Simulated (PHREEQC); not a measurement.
Part of a PHREEQC output (ion-association model, wateq4f.dat) (species under 1e-09 mol/kgw left out):

```
Initial solution 1.

-----------------------------Solution composition------------------------------

	Elements           Molality       Moles

	B                 2.240e-02   2.240e-02
	Na                1.120e-02   1.120e-02
	P                 9.700e-04   9.700e-04

----------------------------Description of solution----------------------------

                                       pH  =   8.995      Charge balance
                                       pe  =   4.000
                        Activity of water  =   0.999
                 Ionic strength (mol/kgw)  =   1.213e-02
                       Mass of water (kg)  =   1.000e+00
                 Total alkalinity (eq/kg)  =   1.023e-02
                       Temperature (°C)  =  30.00
                  Electrical balance (eq)  =   7.724e-11
 Percent error, 100*(Cat-|An|)/(Cat+|An|)  =   0.00
                               Iterations  =   7
                                  Total H  = 1.110714e+02
                                  Total O  = 5.557731e+01

----------------------------Distribution of species----------------------------

                                               Log       Log       Log    mole V
   Species          Molality    Activity  Molality  Activity     Gamma  cm³/mol

   OH-             1.607e-05   1.431e-05    -4.794    -4.844    -0.050     (0)
   H+              1.115e-09   1.011e-09    -8.953    -8.995    -0.043      0.00
   H2O             5.551e+01   9.994e-01     1.744    -0.000     0.000     18.09
B             2.240e-02
   H3BO3           1.315e-02   1.318e-02    -1.881    -1.880     0.001     (0)
   H2BO3-          9.254e-03   8.210e-03    -2.034    -2.086    -0.052     (0)
Na            1.120e-02
   Na+             1.119e-02   1.000e-02    -1.951    -2.000    -0.049     (0)
   NaHPO4-         1.322e-05   1.185e-05    -4.879    -4.926    -0.047     (0)
P             9.700e-04
   HPO4-2          9.452e-04   6.076e-04    -3.024    -3.216    -0.192     (0)
   NaHPO4-         1.322e-05   1.185e-05    -4.879    -4.926    -0.047     (0)
   H2PO4-          1.073e-05   9.623e-06    -4.969    -5.017    -0.047     (0)
   PO4-3           8.081e-07   2.990e-07    -6.093    -6.524    -0.432     (0)

------------------------------Saturation indices-------------------------------

  Phase               SI** log IAP   log K(303 K,   1 atm)

  H2(g)           -25.99    -29.16   -3.17  H2
  H2O(g)           -1.38     -0.00    1.38  H2O
  O2(g)           -29.54    -32.47   -2.93  O2

**For a gas, SI = log10(fugacity). Fugacity = pressure * phi / 1 atm.
  For ideal gases, phi = 1.
```

### Question
What share of the B does its main species hold, and what mean charge does dissolved B carry?

### Answer
H3BO3 holds 59 % of the B; over all its species the charge per B is -0.41.

This is a speciation only: nothing precipitates in the calculation. H3PO4, which wateq4f.dat lacks, is added to it with the constant of phreeqc.dat. Rows of some solids may be left out of the saturation table. The pe isn't typed and stays at its default of 4, so the indices of metals, sulfur and redox gases mean little.
